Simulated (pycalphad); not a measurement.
An equivalent pycalphad script:

```python
from pycalphad import Database, equilibrium, calculate, variables as v
import numpy as np
db = Database('COST507.tdb')
comps = ['AL', 'SI', 'C', 'VA']
phases = ['AL4C3', 'AL4SIC4', 'AL8SIC7', 'CSI', 'DIAMOND_A4', 'FCC_A1', 'GRAPHITE', 'LIQUID']
eq = equilibrium(db, comps, phases, {v.X('SI'): 0.0213, v.X('C'): 0.0698, v.T: np.arange(1850, 499, -25), v.P: 101325, v.N: 1}, output=['HM', 'SM'])
```

All values are pycalphad results on the COST 507 light-alloy database (1999) (1 atm), not direct measurements. The data set is of 1999 and partly superseded. Amounts are mole fractions of atoms.

Results at three of the temperatures:

```
T = 1850.00 K, P = 101325 Pa, N = 1 mol of atoms
G = -112422 J/mol, H = 51134 J/mol, S = 88.41 J/(mol K)  (SER reference)
chemical potentials (J/mol): Al -114885, Si -151997, C -68284
phase             fraction      x(Al)      x(Si)       x(C)
LIQUID              0.8475     0.9699     0.0249     0.0052
AL4C3               0.1525     0.5702     0.0013     0.4286
```

```
T = 1825.00 K, P = 101325 Pa, N = 1 mol of atoms
G = -110219 J/mol, H = 50138 J/mol, S = 87.87 J/(mol K)  (SER reference)
chemical potentials (J/mol): Al -112538, Si -148891, C -68221
phase             fraction      x(Al)      x(Si)       x(C)
LIQUID              0.8454     0.9708     0.0250     0.0042
AL4C3               0.1546     0.5702     0.0012     0.4286
```

```
T = 525.00 K, P = 101325 Pa, N = 1 mol of atoms
G = -20488 J/mol, H = 225 J/mol, S = 39.45 J/(mol K)  (SER reference)
chemical potentials (J/mol): Al -16635, Si -11382, C -73437
phase             fraction      x(Al)      x(Si)       x(C)
FCC_A1              0.8293     0.9998   0.000227      1e-14
AL8SIC7             0.1595     0.5000     0.0625     0.4375
DIAMOND_A4          0.0111   4.46e-11     1.0000      1e-14
```

Changes of the phase set, refined by bisection:

| T (K) | phases above | phases below |
|---|---|---|
| 1104.2 | AL4C3 + LIQUID | AL4C3 + AL8SIC7 + LIQUID |
| 985.2 | AL4C3 + AL8SIC7 + LIQUID | AL8SIC7 + LIQUID |
| 925.1 | AL8SIC7 + LIQUID | AL8SIC7 + FCC_A1 + LIQUID |
| 877.7 | AL8SIC7 + FCC_A1 + LIQUID | AL4SIC4 + AL8SIC7 + FCC_A1 |
| 741.2 | AL4SIC4 + AL8SIC7 + FCC_A1 | AL4SIC4 + FCC_A1 |
| 723.2 | AL4SIC4 + FCC_A1 | AL4SIC4 + DIAMOND_A4 + FCC_A1 |
| 697.3 | AL4SIC4 + DIAMOND_A4 + FCC_A1 | AL8SIC7 + DIAMOND_A4 + FCC_A1 |

Database names, with the compositions (at.%) that they take in these runs: AL4C3: Al 57 C 43; AL8SIC7: Al 50 C 44 Si 6; AL4SIC4: Al 44 C 44 Si 11. FCC_A1 is fcc; DIAMOND_A4 is diamond (Si).
